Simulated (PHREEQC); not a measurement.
PHREEQC input (ion-association model, phreeqc.dat):

```
SOLUTION 1
  temp 20
  units mol/kgw
  pH 7 charge
  Cl 0.22012
  Li 0.00012
END
```

Output (species under 1e-08 mol/kgw left out):

```
Initial solution 1.

-----------------------------Solution composition------------------------------

	Elements           Molality       Moles

	Cl                2.201e-01   2.201e-01
	Li                1.200e-04   1.200e-04

----------------------------Description of solution----------------------------

                                       pH  =   0.757      Charge balance
                                       pe  =   4.000
    Specific Conductance (µS/cm,  20°C)  = 65188
                        Density (g/cm³)  =   1.00219
                               Volume (L)  =   1.00583
                        Activity of water  =   0.993
                 Ionic strength (mol/kgw)  =   2.201e-01
                       Mass of water (kg)  =   1.000e+00
                 Total alkalinity (eq/kg)  =  -2.200e-01
                       Temperature (°C)  =  20.00
                  Electrical balance (eq)  =   1.813e-16
 Percent error, 100*(Cat-|An|)/(Cat+|An|)  =   0.00
                               Iterations  =   8
                                  Total H  = 1.112324e+02
                                  Total O  = 5.550622e+01

----------------------------Distribution of species----------------------------

                                               Log       Log       Log    mole V
   Species          Molality    Activity  Molality  Activity     Gamma  cm³/mol

   H+              2.200e-01   1.749e-01    -0.658    -0.757    -0.100      0.00
   H2O             5.551e+01   9.925e-01     1.744    -0.003     0.000     18.05
Cl            2.201e-01
   Cl-             2.201e-01   1.564e-01    -0.657    -0.806    -0.149     18.30
Li            1.200e-04
   Li+             1.200e-04   9.031e-05    -3.921    -4.044    -0.123     -0.88

------------------------------Saturation indices-------------------------------

  Phase               SI** log IAP   log K(293 K,   1 atm)

  H2(g)            -9.55    -12.64   -3.09  H2
  H2O(g)           -1.64     -0.00    1.63  H2O
  O2(g)           -65.89    -68.74   -2.85  O2

**For a gas, SI = log10(fugacity). Fugacity = pressure * phi / 1 atm.
  For ideal gases, phi = 1.
```

Precipitation was switched off in this run. Complexes and solids missing from the database can't appear. Rows of some solids may be left out of the saturation table. The pe isn't typed and stays at its default of 4, so the indices of metals, sulfur and redox gases mean little.
